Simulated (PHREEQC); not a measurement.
A made-up water analysis in mmol/kgw, 25 °C, pH 7.11:

```json
[
 {"constituent": "Na", "mmol/kgw": "116"},
 {"constituent": "K", "mmol/kgw": "28.3"},
 {"constituent": "Ca", "mmol/kgw": "22.3"},
 {"constituent": "Mg", "mmol/kgw": "34.4"},
 {"constituent": "Cl", "mmol/kgw": "191"},
 {"constituent": "S(6)", "mmol/kgw": "32.9"},
 {"constituent": "Alkalinity (meq/kgw)", "mmol/kgw": "0.236"},
 {"constituent": "B", "mmol/kgw": "0.0606"},
 {"constituent": "Sr", "mmol/kgw": "0.536"}
]
```

Valence states are taken as typed.

Model: Pitzer model, pitzer.dat, run in PHREEQC.

Each row changes one thing in this solution. This is a speciation only: nothing precipitates in the calculation.

```tsv
case	ionic strength (mol/kgw)	HCO3- (mol/kgw)	CO2 (mol/kgw)	MgCO3 (mol/kgw)	CO3-2 (mol/kgw)	MgOH+ (mol/kgw)	SI of Gypsum (CaSO4:2H2O)	SI of Celestite (SrSO4)
as made	0.348	0.000232	2.64e-5	7.11e-7	6.92e-7	2.09e-7	-0.04	+0.41
Alkalinity from 0.236 to 0.472 mmol/kgw	0.348	0.000465	___	1.43e-6	1.39e-6	2.09e-7	-0.04	+0.41
pH from 7.11 to 6.81 at the same alkalinity	0.348	___	5.33e-5	3.60e-7	3.50e-7	___	-0.04	+0.41
```

Q: Complete the blanks.

A: 
- Alkalinity from 0.236 to 0.472 mmol/kgw, CO2 (mol/kgw): 5.30e-5
- pH from 7.11 to 6.81 at the same alkalinity, HCO3- (mol/kgw): 0.000234
- pH from 7.11 to 6.81 at the same alkalinity, MgOH+ (mol/kgw): 1.05e-7

Species that the database lacks are ignored. Some of these states are supersaturated (in Celestite, for instance).
